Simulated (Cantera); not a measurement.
A perfectly stirred reactor is fed with C₂H₄ : O₂ : N₂ = 1 : 4.69 : 17.6 (molar parts), equivalence ratio 0.64, at 16.0 bar; it is adiabatic with a 573 K inlet, and is followed from long to short residence time, starting on the burning branch (τ in s: 0.073, 0.03, 0.012, 0.005, 0.002, 0.00083, 0.00034, 0.00014, 5.6e-05, 2.3e-05, 9.4e-06).

Cantera simulation using GRI-Mech 3.0 (53 species, 325 reactions); the numbers are that mechanism's predictions, not measurements. GRI-Mech 3.0 was tuned for natural gas; its chemistry of ethylene as a main component is partial and can be far from experiment. The pressure lies above the range GRI-Mech 3.0 was tuned for (to about 10 atm).

One state of this run: T (K) = 2045; x C₂H₄ = 8.26e-5; x O₂ = 0.0748; x O = 0.000687; x CH₃ = 7.18e-6; x N₂O = 3.98e-6; x HCO = 6.22e-7. x: mole fraction; the columns are a selection and need not sum to one.

### Question
Which value of τ (s) does it belong to?
A) 9.4e-6
B) 5.6e-5
C) 0.030
D) 0.00014

### Answer
D, 0.00014
